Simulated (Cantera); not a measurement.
An adiabatic, constant-volume homogeneous reactor starts with 5.42 % C2H4, 19.8 % O2, 74.8 % N2, equivalence ratio 0.82, at 1548 K and 3750 Torr.

Detailed kinetics in Cantera: GRI-Mech 3.0 (53 species, 325 reactions). GRI-Mech 3.0 was tuned for natural gas; its chemistry of ethylene as a main component is partial and can be far from experiment. Above 3000 K some thermodynamic fits are extrapolated.

Problem. Predict: time of steepest temperature rise; temperature at 6.00 s; equilibrium temperature; x(O2) at 6.00 s; x(NO2) at 6.00 s.

Solution. 
```
Quantity                                                             Value
---------------------------------  ---------------------------------------
time of steepest temperature rise                                  7.02 µs
temperature at 6.00 s                                               3067 K
equilibrium temperature                                             3067 K
x(O2) at 6.00 s                      0.0398 (gas-phase equilibrium 0.0398)
x(NO2) at 6.00 s                   1.65e-5 (gas-phase equilibrium 1.65e-5)
```
